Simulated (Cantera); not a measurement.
Input (Python, Cantera) and output of one run.

```python
import numpy as np
import cantera as ct

gas_names = [...]  # 109 gases of nasa_gas.yaml made of C, Cl, H, Si
cond_names = """
    C(gr) C6H6(L) C7H8(L) C8H18(L),n-octa Si(cr) Si(L) SiC(b)
""".split()


# ... load() reads the species with a 1 bar reference pressure and builds the phases ...
atoms = {
    'SiH2Cl2': {'Si': 1, 'H': 2, 'CL': 2},
    'C3H8': {'C': 3, 'H': 8},
    'H2': {'H': 2},
}
top_T = {'C(gr)': 4500, 'SiC(b)': 3050}  # K; cautious upper limits of use, not melting points


# ... equilibrate(T, P, feed) seeds the gas with the atoms and calls Mixture.equilibrate('TP', solver="vcs", rtol=1e-11, max_steps=5000) ...
results = []
P = 1800  # Pa
for T in [1475, 1575, 1675, 1775, 1875, 1975, 2075, 2175, 2275, 2375]:
    for m in [0.082, 0.13, 0.17, 0.22, 0.26, 0.3, 0.35, 0.39]:
        feed = {'SiH2Cl2': 1, 'C3H8': m, 'H2': 200}  # mol
        mix = equilibrate(T, P, feed)
        results.append((T, P, feed, dict(zip(mix.species_names, mix.species_moles))))

for T, P, feed, n in results:
    print(f"{T:7g} {feed['C3H8']:10.4g}  " + (" + ".join(c for c in cond_names if n.get(c, 0) > 1e-12) or "gas only"))
```

It prints:

```
   1475      0.082  Si(cr) + SiC(b)
   1475       0.13  Si(cr) + SiC(b)
   1475       0.17  Si(cr) + SiC(b)
   1475       0.22  Si(cr) + SiC(b)
   1475       0.26  Si(cr) + SiC(b)
   1475        0.3  Si(cr) + SiC(b)
   1475       0.35  C(gr) + SiC(b)
   1475       0.39  C(gr) + SiC(b)
   1575      0.082  Si(cr) + SiC(b)
   1575       0.13  Si(cr) + SiC(b)
   1575       0.17  Si(cr) + SiC(b)
   1575       0.22  Si(cr) + SiC(b)
   1575       0.26  Si(cr) + SiC(b)
   1575        0.3  Si(cr) + SiC(b)
   1575       0.35  C(gr) + SiC(b)
   1575       0.39  C(gr) + SiC(b)
   1675      0.082  Si(cr) + SiC(b)
   1675       0.13  Si(cr) + SiC(b)
   1675       0.17  Si(cr) + SiC(b)
   1675       0.22  Si(cr) + SiC(b)
   1675       0.26  Si(cr) + SiC(b)
   1675        0.3  Si(cr) + SiC(b)
   1675       0.35  C(gr) + SiC(b)
   1675       0.39  C(gr) + SiC(b)
   1775      0.082  Si(L) + SiC(b)
   1775       0.13  Si(L) + SiC(b)
   1775       0.17  Si(L) + SiC(b)
   1775       0.22  Si(L) + SiC(b)
   1775       0.26  Si(L) + SiC(b)
   1775        0.3  Si(L) + SiC(b)
   1775       0.35  SiC(b)
   1775       0.39  C(gr) + SiC(b)
   1875      0.082  Si(L) + SiC(b)
   1875       0.13  Si(L) + SiC(b)
   1875       0.17  Si(L) + SiC(b)
   1875       0.22  Si(L) + SiC(b)
   1875       0.26  Si(L) + SiC(b)
   1875        0.3  SiC(b)
   1875       0.35  SiC(b)
   1875       0.39  C(gr) + SiC(b)
   1975      0.082  Si(L) + SiC(b)
   1975       0.13  Si(L) + SiC(b)
   1975       0.17  SiC(b)
   1975       0.22  SiC(b)
   1975       0.26  SiC(b)
   1975        0.3  SiC(b)
   1975       0.35  SiC(b)
   1975       0.39  SiC(b)
   2075      0.082  SiC(b)
   2075       0.13  SiC(b)
   2075       0.17  SiC(b)
   2075       0.22  SiC(b)
   2075       0.26  SiC(b)
   2075        0.3  SiC(b)
   2075       0.35  SiC(b)
   2075       0.39  SiC(b)
   2175      0.082  SiC(b)
   2175       0.13  SiC(b)
   2175       0.17  SiC(b)
   2175       0.22  SiC(b)
   2175       0.26  SiC(b)
   2175        0.3  SiC(b)
   2175       0.35  SiC(b)
   2175       0.39  SiC(b)
   2275      0.082  gas only
   2275       0.13  gas only
   2275       0.17  gas only
   2275       0.22  gas only
   2275       0.26  gas only
   2275        0.3  gas only
   2275       0.35  gas only
   2275       0.39  gas only
   2375      0.082  gas only
   2375       0.13  gas only
   2375       0.17  gas only
   2375       0.22  gas only
   2375       0.26  gas only
   2375        0.3  gas only
   2375       0.35  gas only
   2375       0.39  gas only
```

These are equilibrium values from Cantera (NASA tables, ideal gas, pure condensed phases), not measurements of a reactor. Mutual solubility and eutectic melting of coexisting phases are not modelled. The tables' values for SiCl3 are old estimates.
